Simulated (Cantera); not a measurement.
Feed: 1 mol C₂H₄, 0.085 mol O₂, 0.34 mol N₂, equilibrated at 2075 K and 97.5 Torr.

These are equilibrium values from Cantera (NASA tables, ideal gas, pure condensed phases), not measurements of a reactor. Candidate condensed phases: C, C₆H₆, C₇H₈, C₈H₁₈, H₂O; 136 gas species. The numbers say what is thermodynamically allowed, not how fast it happens.

Base state: H₂ 0.787, N₂ 0.132, CO 0.0675, H 0.00655, HCN 0.00631, C₂H₂ (acetylene) 0.000976, HNC 0.000409, CH₄ 2.82e-5 (mole fractions); condensed: C(graphite).

Q: What changes in the equilibrium state with this change: pressure from 97.5 Torr to 435 Torr?

A: 
| species | before | after |
|---|---|---|
| H₂ | 0.787 | 0.790 |
| N₂ | 0.132 | 0.132 |
| CO | 0.0675 | 0.0676 |
| H | 0.00655 | 0.00311 |
| CH₄ | 2.82e-5 | 0.000127 |
| C₂H₂ (acetylene) | 0.000976 | 0.000980 |
| HCN | 0.00631 | 0.00632 |
| C(graphite), mol | 1.81 | 1.81 |
